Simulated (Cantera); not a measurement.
Cantera with NASA thermochemical tables; ideal gases at 1 bar, condensed phases pure. Values are per mole of reaction as written; species without (g) are pure solids or liquids, kept so even where they would boil at 1 bar.

Between 300 and 1148 K, where is each reaction favourable under standard conditions?
- TiCl₂ + TiCl₄(g) ⇌ 2 TiCl₃(g)


- TiCl₂ + TiCl₄(g) ⇌ 2 TiCl₃(g): ΔG° is 143 kJ at 300 K and -8 kJ at 1148 K; it changes sign between 1048 and 1148 K. ΔH° is 184 kJ and ΔS° 167 J/K at 1148 K.
